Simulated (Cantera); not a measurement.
An adiabatic, constant-volume homogeneous reactor starts with C2H4 : O2 : N2 = 1 : 3.75 : 14.1 (molar parts), equivalence ratio 0.80, at 973 K and 100000 Pa.

Model: GRI-Mech 3.0 (53 species, 325 reactions), integrated in Cantera. GRI-Mech 3.0 was tuned for natural gas; its chemistry of ethylene as a main component is partial and can be far from experiment. Below about 1000 K GRI-Mech 3.0 lacks low-temperature oxidation paths.

Task: Predict: time of steepest temperature rise; temperature at 4.00 s; equilibrium temperature; x(O2) at 4.00 s; x(H2O) at 4.00 s; x(NO) at 4.00 s; x(OH) at 4.00 s; x(NO2) at 4.00 s.

Result: 
| Quantity | Value |
|---|---|
| time of steepest temperature rise | 0.504 s |
| temperature at 4.00 s | 2753 K |
| equilibrium temperature | 2753 K |
| x(O2) at 4.00 s | 0.0418 (gas-phase equilibrium 0.0418) |
| x(H2O) at 4.00 s | 0.0901 (gas-phase equilibrium 0.0901) |
| x(NO) at 4.00 s | 0.0148 (gas-phase equilibrium 0.0148) |
| x(OH) at 4.00 s | 0.0144 (gas-phase equilibrium 0.0144) |
| x(NO2) at 4.00 s | 7.84e-6 (gas-phase equilibrium 7.84e-6) |
